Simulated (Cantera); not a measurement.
Standard-state values (1 bar) from the NASA 1993 polynomials, evaluated with Cantera. Values are per mole of reaction as written; species without (g) are pure solids or liquids, kept so even where they would boil at 1 bar.

2 NH3(g) + 2 HgO = 3 H2(g) + 2 Hg(g) + 2 NO(g)

| T (K) | ΔH° (kJ) | ΔS° (J/K) | ΔG° (kJ) | log10 K |
|---|---|---|---|---|
| 300 | 578.8 | 637.5 | 387.5 | -67.47 |
| 575 | (withheld) | (withheld) | (withheld) | (withheld) |
| 625 | (withheld) | (withheld) | (withheld) | (withheld) |
| 675 | (withheld) | (withheld) | (withheld) | (withheld) |
| 725 | 580.2 | 643.4 | 113.7 | -8.19 |
| 775 | (withheld) | (withheld) | (withheld) | (withheld) |

### Question
Fill in the missing entries.

### Answer

- 575, ΔH° (kJ): 581.9
- 575, ΔS° (J/K): 646.0
- 575, ΔG° (kJ): 210.4
- 575, log10 K: -19.12
- 625, ΔH° (kJ): 581.5
- 625, ΔS° (J/K): 645.4
- 625, ΔG° (kJ): 178.1
- 625, log10 K: -14.89
- 675, ΔH° (kJ): 580.9
- 675, ΔS° (J/K): 644.5
- 675, ΔG° (kJ): 145.9
- 675, log10 K: -11.29
- 775, ΔH° (kJ): 579.3
- 775, ΔS° (J/K): 642.2
- 775, ΔG° (kJ): 81.6
- 775, log10 K: -5.50
